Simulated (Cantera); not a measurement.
**Silicon etching in halogen gases: Si + HBr**

A closed system holds: 1 mol Si, 2.6 mol HBr, at 6.23 Torr.

Cantera equilibrium calculation (NASA polynomials, part measured and part estimated; ideal gas, pure solids and liquids). Candidate condensed phases: Br2, Si; 19 gas species. The tables' values for SiBr3, SiBr are old estimates; treat these amounts as uncertain. Rates play no part.

From 598 K to 1348 K the condensed part is Si(s). The main Si-bearing gas is SiBr4 at 598 K and SiBr2 at 1348 K. The share of Si in condensed phases is highest at 1048 K (37.2 %) and lowest at 1348 K (9.8 %).

| T (K) | x H2 | x SiBr4 | x SiBr2 | x HBr | x SiBr3 | n Si(s) |
|---|---|---|---|---|---|---|
| 598 | 0.664 | 0.329 | 5.06e-8 | 0.000424 | 6.16e-7 | 0.347 |
| 673 | 0.663 | 0.327 | 1.57e-6 | 0.00185 | 7.02e-6 | 0.347 |
| 748 | 0.660 | 0.326 | 2.40e-5 | 0.00594 | 4.87e-5 | 0.349 |
| 823 | 0.653 | 0.322 | 0.000221 | 0.0153 | 0.000235 | 0.353 |
| 898 | 0.641 | 0.314 | 0.00139 | 0.0332 | 0.000859 | 0.360 |
| 973 | 0.619 | 0.300 | 0.00641 | 0.0628 | 0.00251 | 0.369 |
| 1048 | 0.585 | 0.272 | 0.0230 | 0.105 | 0.00602 | 0.372 |
| 1123 | 0.536 | 0.222 | 0.0654 | 0.157 | 0.0117 | 0.353 |
| 1198 | 0.476 | 0.149 | 0.145 | 0.205 | 0.0177 | 0.290 |
| 1273 | 0.423 | 0.0733 | 0.244 | 0.236 | 0.0195 | 0.186 |
| 1348 | 0.394 | 0.0261 | 0.315 | 0.246 | 0.0156 | 0.0985 |
x: gas mole fraction; n: condensed amount in mol.
